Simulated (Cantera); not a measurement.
A perfectly stirred reactor is fed with C2H4 : O2 : N2 = 1 : 5.56 : 20.9 (molar parts), equivalence ratio 0.54, at 2.30 bar; it is adiabatic with a 425 K inlet, and is followed from long to short residence time, starting on the burning branch (τ in s: 0.021, 0.0074, 0.0027, 0.00096, 0.00034, 0.00012, 4.5e-05, 1.6e-05, 5.8e-06).

Cantera simulation using GRI-Mech 3.0 (53 species, 325 reactions); the numbers are that mechanism's predictions, not measurements. GRI-Mech 3.0 was tuned for natural gas; its chemistry of ethylene as a main component is partial and can be far from experiment.

x: mole fraction; the columns are a selection and need not sum to one.

```json
[
 {"τ (s)": "0.021", "T (K)": "1775", "x C2H4": "1.11e-5", "x O2": "0.0932", "x O": "0.000225", "x CH2CO": "7.02e-6", "x H2": "8.63e-5", "x CH2O": "8.15e-7"},
 {"τ (s)": "0.0074", "T (K)": "1766", "x C2H4": "2.03e-5", "x O2": "0.0934", "x O": "0.000429", "x CH2CO": "1.38e-5", "x H2": "0.000166", "x CH2O": "1.75e-6"},
 {"τ (s)": "0.0027", "T (K)": "1749", "x C2H4": "3.61e-5", "x O2": "0.0938", "x O": "0.000779", "x CH2CO": "2.58e-5", "x H2": "0.000307", "x CH2O": "3.70e-6"},
 {"τ (s)": "0.00096", "T (K)": "1718", "x C2H4": "6.71e-5", "x O2": "0.0949", "x O": "0.00136", "x CH2CO": "4.78e-5", "x H2": "0.000556", "x CH2O": "8.11e-6"},
 {"τ (s)": "0.00034", "T (K)": "1664", "x C2H4": "0.000138", "x O2": "0.0972", "x O": "0.00210", "x CH2CO": "8.92e-5", "x H2": "0.000959", "x CH2O": "1.88e-5"},
 {"τ (s)": "0.00012", "T (K)": "1561", "x C2H4": "[?]", "x O2": "0.103", "x O": "[?]", "x CH2CO": "[?]", "x H2": "[?]", "x CH2O": "[?]"},
 {"τ (s)": "4.5e-5", "T (K)": "425", "x C2H4": "0.0364", "x O2": "0.202", "x O": "<1e-12", "x CH2CO": "<1e-12", "x H2": "<1e-12", "x CH2O": "<1e-12"},
 {"τ (s)": "1.6e-5", "T (K)": "425", "x C2H4": "0.0364", "x O2": "0.202", "x O": "<1e-12", "x CH2CO": "<1e-12", "x H2": "<1e-12", "x CH2O": "<1e-12"},
 {"τ (s)": "5.8e-6", "T (K)": "425", "x C2H4": "0.0364", "x O2": "0.202", "x O": "<1e-12", "x CH2CO": "<1e-12", "x H2": "<1e-12", "x CH2O": "<1e-12"}
]
```

Q: Complete the blanks.

A: 
- 0.00012, x C2H4: 0.000392
- 0.00012, x O: 0.00230
- 0.00012, x CH2CO: 0.000196
- 0.00012, x H2: 0.00164
- 0.00012, x CH2O: 5.40e-5
